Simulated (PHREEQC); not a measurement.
Predominance of Cd at 25 °C: total Cd 0.002 mol/kgw, in an inert sodium salt; pH is set by adding NaOH or an inert acid, and the ionic strength runs from 0.011 to 0.54 mol/kgw over the map. No CO2 enters from the air. The second axis is log10 of total C(4) in mol/kgw; Cd is present as Cd, under 0.21 atm of O2. Only these solids could form: Cd(OH)2, Otavite.  Each point names the form that holds most of the Cd.

Model: ion-association model, wateq4f.dat, run in PHREEQC.

**Question.** Which form predominates at each of these points? (1) pH 7, log total C(4) -1.83; (2) pH 12, log total C(4) -3.92; (3) pH 8, log total C(4) -1.83; (4) pH 1, log total C(4) -1.42; (5) pH 10, log total C(4) -4.75; (6) pH 5, log total C(4) -3.92.

**Answer.** (1) Otavite (solid); (2) Cd(OH)2 (solid); (3) Otavite (solid); (4) Cd+2; (5) Cd(OH)2 (solid); (6) Cd+2.

Phases and species missing from the database can't appear, and slow reactions may keep a real system off this map.
